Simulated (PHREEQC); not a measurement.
Part of a PHREEQC output (ion-association model, phreeqc.dat) (species under 1e-09 mol/kgw left out):

```
Initial solution 1.

-----------------------------Solution composition------------------------------

	Elements           Molality       Moles

	Cl                2.400e-04   2.400e-04
	F                 2.110e-01   2.110e-01
	N(-3)             1.400e-01   1.400e-01

----------------------------Description of solution----------------------------

                                       pH  =   3.373      Charge balance
                                       pe  =   4.000
    Specific Conductance (µS/cm,  20°C)  = 12386
                        Density (g/cm³)  =   1.00133
                               Volume (L)  =   1.00528
                        Activity of water  =   0.994
                 Ionic strength (mol/kgw)  =   1.405e-01
                       Mass of water (kg)  =   1.000e+00
                 Total alkalinity (eq/kg)  =  -7.124e-02
                       Temperature (°C)  =  20.00
                  Electrical balance (eq)  =  -6.863e-15
 Percent error, 100*(Cat-|An|)/(Cat+|An|)  =  -0.00
                               Iterations  =   8
                                  Total H  = 1.116437e+02
                                  Total O  = 5.550622e+01

----------------------------Distribution of species----------------------------

                                               Log       Log       Log    mole V
   Species          Molality    Activity  Molality  Activity     Gamma  cm³/mol

   H+              5.212e-04   4.236e-04    -3.283    -3.373    -0.090      0.00
   H2O             5.551e+01   9.944e-01     1.744    -0.002     0.000     18.05
Cl            2.400e-04
   Cl-             2.400e-04   1.784e-04    -3.620    -3.749    -0.129     18.21
F             2.110e-01
   F-              1.188e-01   8.757e-02    -0.925    -1.058    -0.133     -1.08
   HF              4.927e-02   5.089e-02    -1.307    -1.293     0.014     12.26
   HF2-            2.145e-02   1.640e-02    -1.669    -1.785    -0.117     22.12
N(-3)         1.400e-01
   NH4+            1.400e-01   1.002e-01    -0.854    -0.999    -0.145     18.04
   NH3             9.115e-08   9.415e-08    -7.040    -7.026     0.014     24.19

------------------------------Saturation indices-------------------------------

  Phase               SI** log IAP   log K(293 K,   1 atm)

  H2(g)           -14.79    -17.87   -3.09  H2
  H2O(g)           -1.64     -0.00    1.63  H2O
  NH3(g)           -8.93     -7.03    1.90  NH3
  O2(g)           -55.42    -58.28   -2.85  O2

**For a gas, SI = log10(fugacity). Fugacity = pressure * phi / 1 atm.
  For ideal gases, phi = 1.
```

**Question.** What share of the F does its main species hold, and what mean charge does dissolved F carry?

**Answer.** F- holds 56 % of the F; over all its species the charge per F is -0.66.

This is a speciation only: nothing precipitates in the calculation. Complexes and solids missing from the database can't appear. Rows of some solids may be left out of the saturation table. The pe isn't typed and stays at its default of 4, so the indices of metals, sulfur and redox gases mean little. The printed conductance leaves out ions that have no diffusion coefficient in the database.
